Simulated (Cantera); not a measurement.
Input: 1 mol SiC, 0.38 mol N2O, 1.2 mol N2, equilibrated at 0.100 bar.

Equilibrium computed with Cantera from the NASA thermochemical tables; the gas is ideal and each condensed phase is pure. Candidate condensed phases: C, Si, SiC, SiO2, Si2N2O, Si3N4; 34 gas species. Mutual solubility and eutectic melting of coexisting phases are not modelled. Equilibrium is a limit: real reactors are often held back by kinetics, nucleation or transport.

Over these rows the condensed part is SiC(s) + Si2N2O(s). Partial pressures as log10 of bar:

```
T (K)  1000/T (1/K)  log p Si  log p N2  log p CO
-----  ------------  --------  --------  --------
1748         0.5721     -7.34     -1.07     -1.83
1773         0.5640     -7.03     -1.07     -1.83
1798         0.5562     -6.73     -1.07     -1.84
1823         0.5485         ?     -1.07     -1.84
1848         0.5411     -6.14     -1.07     -1.85
1873         0.5339     -5.86     -1.07     -1.86
```

Question: Fit log p(Si) = a + b·(1000/T) to the five rows, give the apparent enthalpy, and predict the row at 1823 K.

Answer: Means: 1000/T = 0.5535, log p = -6.620. Sxy = -0.038842, Sxx = 0.0010014, so b = -38.79 and a = -6.620 − (-38.79)×0.5535 = 14.85.
Apparent enthalpy: −19.145 × (-38.79) = 743 kJ/mol. With the condensed phases at unit activity, 1/3 SiC(s) + 1/3 Si2N2O(s) = Si(g) + 1/3 N2(g) + 1/3 CO(g) links this pressure to the main gases: over the six rows their terms move log p by +0.01 in all, so the slope is close to that reaction's ΔH°. The five rows lie within 0.01 of the line.
Prediction at 1823 K: 14.85 + (-38.79)×0.5485 = -6.43. The computed value is -6.43, 0.00 from the line.
